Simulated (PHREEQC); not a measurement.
A made-up water analysis in mg/L, 25 °C, pH 6.29, pe 8.5: Na 211; K 44.4; Ca 188; Mg 67.5; Cl 116; S(6) as SO4 930; Alkalinity as HCO3 157; N(5) as NO3 3.75; Cd 11.7; Ba 2.75; Cu(2) 13.3; Br 1.21.

Valence states are taken as typed.

Model: ion-association model, wateq4f.dat, run in PHREEQC.

```json
[
 {"quantity": "ionic strength (mol/kgw)", "before": "0.0333", "after": "0.0905"},
 {"quantity": "SO4-2 (mol/kgw)", "before": "0.00725", "after": "0.0193"},
 {"quantity": "Ca+2 (mol/kgw)", "before": "0.00335", "after": "0.00875"},
 {"quantity": "HCO3- (mol/kgw)", "before": "0.00234", "after": "0.00667"},
 {"quantity": "CO2 (mol/kgw)", "before": "0.00228", "after": "0.00599"},
 {"quantity": "Mg+2 (mol/kgw)", "before": "0.00188", "after": "0.00479"},
 {"quantity": "SI of Atacamite (Cu2(OH)3Cl)", "before": "+0.22", "after": "+1.01"},
 {"quantity": "SI of Cu(OH)2 (Cu(OH)2)", "before": "-0.43", "after": "-0.26"}
]
```

Q: What was changed between the two runs?
A. pH from 6.29 to 5.79 at the same alkalinity
B. all concentrations times 3 at the same typed pH
C. Ca from 188 to 376 mg/L

A: B, all concentrations times 3 at the same typed pH

No solid was allowed to form. Some of these states are supersaturated (in Barite, Malachite, for instance).
